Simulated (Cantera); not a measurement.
An adiabatic, constant-volume homogeneous reactor starts with 4.09 % CH₄, 3.76 % H₂, 19.3 % O₂, 72.8 % N₂, equivalence ratio 0.52, at 1800 K and 13.8 atm.

Model: GRI-Mech 3.0 (53 species, 325 reactions), integrated in Cantera. The pressure lies above the range GRI-Mech 3.0 was tuned for (to about 10 atm).

One state of this run: T (K) = 2897; P (bar) = 22.4; x CH₄ = <1e-12; x H₂ = 0.00258; x O₂ = 0.0794; x NO = 0.0247; x CH₂O = 1.39e-10; x H₂O₂ = 2.14e-6; x CH₂CO = <1e-12. x: mole fraction; the columns are a selection and need not sum to one.

Question: Which value of t (s) does it belong to?
A. 5.90e-6
B. 2.00e-6
C. 0.0115
D. 1.74e-5

Answer: C, 0.0115
